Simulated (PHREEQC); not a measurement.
HF is added in steps, without added water, to 1 kg of water holding 1.9 mmol/kgw H3AsO3, 0.15 mmol/kgw NaOH and 0.9 mmol/kgw CaCl2, at 25 °C. The system is closed to oxygen. No CO2 enters from the air. The run lets Fluorite, Portlandite, Arsenolite, Halite precipitate or redissolve, and no other solid.

Base run: PHREEQC, ion-association model, wateq4f.dat. Each further column changes one thing. The table gives pH.

```json
[
 {"HF added (mol)": "0", "base": "8.05", "diluted 10-fold with water": "8.04", "2e-05 mol/kgw NaHS added": "8.09", "CaCl2 left out": "8.07", "no solid may form": "8.05"},
 {"HF added (mol)": "0.0001062", "base": "7.49", "diluted 10-fold with water": "4.10", "2e-05 mol/kgw NaHS added": "7.59", "CaCl2 left out": "7.51", "no solid may form": "7.49"},
 {"HF added (mol)": "0.0002656", "base": "4.06", "diluted 10-fold with water": "3.72", "2e-05 mol/kgw NaHS added": "4.15", "CaCl2 left out": "4.07", "no solid may form": "4.08"},
 {"HF added (mol)": "0.0003719", "base": "3.78", "diluted 10-fold with water": "3.60", "2e-05 mol/kgw NaHS added": "3.82", "CaCl2 left out": "3.82", "no solid may form": "3.83"},
 {"HF added (mol)": "0.0005313", "base": "3.55", "diluted 10-fold with water": "3.48", "2e-05 mol/kgw NaHS added": "3.57", "CaCl2 left out": "3.62", "no solid may form": "3.63"},
 {"HF added (mol)": "0.0006375", "base": "3.45", "diluted 10-fold with water": "3.42", "2e-05 mol/kgw NaHS added": "3.47", "CaCl2 left out": "3.54", "no solid may form": "3.54"},
 {"HF added (mol)": "0.0007969", "base": "3.33", "diluted 10-fold with water": "3.34", "2e-05 mol/kgw NaHS added": "3.34", "CaCl2 left out": "3.44", "no solid may form": "3.45"},
 {"HF added (mol)": "0.0009031", "base": "3.26", "diluted 10-fold with water": "3.31", "2e-05 mol/kgw NaHS added": "3.28", "CaCl2 left out": "3.39", "no solid may form": "3.39"},
 {"HF added (mol)": "0.001063", "base": "3.19", "diluted 10-fold with water": "3.26", "2e-05 mol/kgw NaHS added": "3.20", "CaCl2 left out": "3.33", "no solid may form": "3.33"},
 {"HF added (mol)": "0.001169", "base": "3.14", "diluted 10-fold with water": "3.22", "2e-05 mol/kgw NaHS added": "3.15", "CaCl2 left out": "3.30", "no solid may form": "3.30"},
 {"HF added (mol)": "0.001328", "base": "3.08", "diluted 10-fold with water": "3.18", "2e-05 mol/kgw NaHS added": "3.09", "CaCl2 left out": "3.25", "no solid may form": "3.25"},
 {"HF added (mol)": "0.001434", "base": "3.05", "diluted 10-fold with water": "3.16", "2e-05 mol/kgw NaHS added": "3.06", "CaCl2 left out": "3.22", "no solid may form": "3.23"},
 {"HF added (mol)": "0.001594", "base": "3.00", "diluted 10-fold with water": "3.12", "2e-05 mol/kgw NaHS added": "3.01", "CaCl2 left out": "3.19", "no solid may form": "3.19"},
 {"HF added (mol)": "0.0017", "base": "2.98", "diluted 10-fold with water": "3.10", "2e-05 mol/kgw NaHS added": "2.98", "CaCl2 left out": "3.17", "no solid may form": "3.17"}
]
```

 The polysulfide entries of wateq4f.dat were taken out for this run. In at least one series the solution becomes supersaturated in solids that the run did not let form, among them Fluorite. Solids allowed in the column '2e-05 mol/kgw NaHS added': Fluorite, Portlandite, Arsenolite, As2S3(am), Halite. Solids allowed in the column 'CaCl2 left out': Arsenolite.
